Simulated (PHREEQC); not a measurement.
PHREEQC input (ion-association model, phreeqc.dat):

```
SOLUTION 1
  temp 25
  units mol/kgw
  pH 7 charge
  S(6) 0.208
  Cl 0.029
  Li 0.029
  Mn(2) 0.2
END
```

Output (species under 1e-08 mol/kgw left out):

```
Initial solution 1.

-----------------------------Solution composition------------------------------

	Elements           Molality       Moles

	Cl                2.900e-02   2.900e-02
	Li                2.900e-02   2.900e-02
	Mn(2)             2.000e-01   2.000e-01
	S(6)              2.080e-01   2.080e-01

----------------------------Description of solution----------------------------

                                       pH  =   2.418      Charge balance
                                       pe  =   4.000
    Specific Conductance (µS/cm,  25°C)  = 17881
                        Density (g/cm³)  =   1.02611
                               Volume (L)  =   1.00595
                        Activity of water  =   0.994
                 Ionic strength (mol/kgw)  =   4.469e-01
                       Mass of water (kg)  =   1.000e+00
                 Total alkalinity (eq/kg)  =  -1.600e-02
                       Temperature (°C)  =  25.00
                  Electrical balance (eq)  =  -2.632e-09
 Percent error, 100*(Cat-|An|)/(Cat+|An|)  =  -0.00
                               Iterations  =  16
                                  Total H  = 1.110284e+02
                                  Total O  = 5.633822e+01

----------------------------Distribution of species----------------------------

                                               Log       Log       Log    mole V
   Species          Molality    Activity  Molality  Activity     Gamma  cm³/mol

   H+              4.974e-03   3.821e-03    -2.303    -2.418    -0.115      0.00
   H2O             5.551e+01   9.937e-01     1.744    -0.003     0.000     18.07
Cl            2.900e-02
   Cl-             2.624e-02   1.725e-02    -1.581    -1.763    -0.182     18.66
   MnCl+           2.738e-03   1.883e-03    -2.563    -2.725    -0.163     -2.82
   MnCl2           1.280e-05   1.418e-05    -4.893    -4.848     0.045     85.89
   MnCl3-          9.795e-08   6.738e-08    -7.009    -7.171    -0.163     45.07
Li            2.900e-02
   Li+             2.641e-02   1.882e-02    -1.578    -1.725    -0.147     -0.84
   LiSO4-          2.592e-03   1.783e-03    -2.586    -2.749    -0.163     (0)
Mn(2)         2.000e-01
   Mn+2            1.039e-01   2.680e-02    -0.983    -1.572    -0.588    -16.77
   MnSO4           9.334e-02   1.035e-01    -1.030    -0.985     0.045     22.54
   MnCl+           2.738e-03   1.883e-03    -2.563    -2.725    -0.163     -2.82
   MnCl2           1.280e-05   1.418e-05    -4.893    -4.848     0.045     85.89
   MnCl3-          9.795e-08   6.738e-08    -7.009    -7.171    -0.163     45.07
S(6)          2.080e-01
   SO4-2           1.010e-01   2.171e-02    -0.996    -1.663    -0.668     16.92
   MnSO4           9.334e-02   1.035e-01    -1.030    -0.985     0.045     22.54
   HSO4-           1.103e-02   8.062e-03    -1.958    -2.094    -0.136     40.84
   LiSO4-          2.592e-03   1.783e-03    -2.586    -2.749    -0.163     (0)

------------------------------Saturation indices-------------------------------

  Phase               SI** log IAP   log K(298 K,   1 atm)

  H2(g)           -12.88    -15.99   -3.10  H2
  H2O(g)           -1.51     -0.00    1.50  H2O
  Hausmannite     -38.41     22.62   61.03  Mn3O4
  Manganite       -15.66      9.68   25.34  MnOOH
  O2(g)           -57.52    -60.41   -2.89  O2
  Pyrochroite     -11.94      3.26   15.20  Mn(OH)2
  Pyrolusite      -25.29     16.09   41.38  MnO2:H2O

**For a gas, SI = log10(fugacity). Fugacity = pressure * phi / 1 atm.
  For ideal gases, phi = 1.
```

No solid was allowed to form. Rows of some solids may be left out of the saturation table. The pe isn't typed and stays at its default of 4, so the indices of metals, sulfur and redox gases mean little.
